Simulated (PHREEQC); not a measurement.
Consider water at 33 °C with 0.0029 mol/kgw H3BO3, 0.25 mol/kgw K2HPO4 and 7.1e-05 mol/kgw KCl. Closed to the air; pH follows from the charge balance.

Equilibrium calculation in PHREEQC: ion-association model, phreeqc.dat.

Each row changes one thing in this solution. No solid was allowed to form.

```json
[
 {"case": "as made", "pH": "8.71", "ionic strength (mol/kgw)": "0.682", "K+ (mol/kgw)": "0.466", "HPO4-2 (mol/kgw)": "0.214", "KHPO4- (mol/kgw)": "0.0338", "H3BO3 (mol/kgw)": "0.00188"},
 {"case": "K2HPO4 from 0.25 to 0.125 mol/kgw", "pH": "8.69", "ionic strength (mol/kgw)": "0.351", "K+ (mol/kgw)": "0.238", "HPO4-2 (mol/kgw)": "0.112", "KHPO4- (mol/kgw)": "0.0117", "H3BO3 (mol/kgw)": "0.00196"},
 {"case": "0.24 mol/kgw K2CO3 added", "pH": "10.33", "ionic strength (mol/kgw)": "1.42", "K+ (mol/kgw)": "0.939", "HPO4-2 (mol/kgw)": "0.169", "KHPO4- (mol/kgw)": "0.0413", "H3BO3 (mol/kgw)": "0.000123"},
 {"case": "temperature from 33 to 40 °C", "pH": "8.67", "ionic strength (mol/kgw)": "0.683", "K+ (mol/kgw)": "0.467", "HPO4-2 (mol/kgw)": "0.214", "KHPO4- (mol/kgw)": "0.0332", "H3BO3 (mol/kgw)": "0.00186"},
 {"case": "KCl left out", "pH": "8.71", "ionic strength (mol/kgw)": "0.682", "K+ (mol/kgw)": "0.466", "HPO4-2 (mol/kgw)": "0.214", "KHPO4- (mol/kgw)": "0.0338", "H3BO3 (mol/kgw)": "0.00188"},
 {"case": "temperature from 33 to 90 °C", "pH": "8.40", "ionic strength (mol/kgw)": "0.693", "K+ (mol/kgw)": "0.472", "HPO4-2 (mol/kgw)": "0.218", "KHPO4- (mol/kgw)": "0.0284", "H3BO3 (mol/kgw)": "0.00179"}
]
```

The ionic strength passes 0.7 mol/kgw, the rough limit of the ion-association models, in 0.24 mol/kgw K2CO3 added. Away from 25 °C the constants follow the database's enthalpies or fits; those with neither stay at their 25 °C values.
